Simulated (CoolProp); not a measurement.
The fluid at 353.33 K and 0.684 MPa (stagnation) flows isentropically through a choked orifice. The same conditions are run with several fluids, on thermodynamics alone (safety and materials aside).

The numbers come from the reference Helmholtz-energy equation of state of each fluid (propylene: Lemmon 2013; CF3OCH3 (HFE-143m): Akasaka 2012; dry air: Lemmon 2000; isobutane: Bücker 2006; CH2F2 (R32): Tillner-Roth 1997) in CoolProp. Blends and air are pseudo-pure fits.

### Question
Rank propylene, CF3OCH3 (HFE-143m), dry air, isobutane, CH2F2 (R32) by throat to inlet pressure ratio, highest first.

### Answer
isobutane (0.600), CF3OCH3 (HFE-143m) (0.595), propylene (0.582), CH2F2 (R32) (0.560), dry air (0.527)

```
fluid               mass flux (kg/(m² s))  throat temperature (K)
------------------  ---------------------  ----------------------
propylene                            1680                   330.2
CF3OCH3 (HFE-143m)                   2580                   336.3
dry air                              1470                   294.2
isobutane                            1970                   337.7
CH2F2 (R32)                          1920                   317.0
```
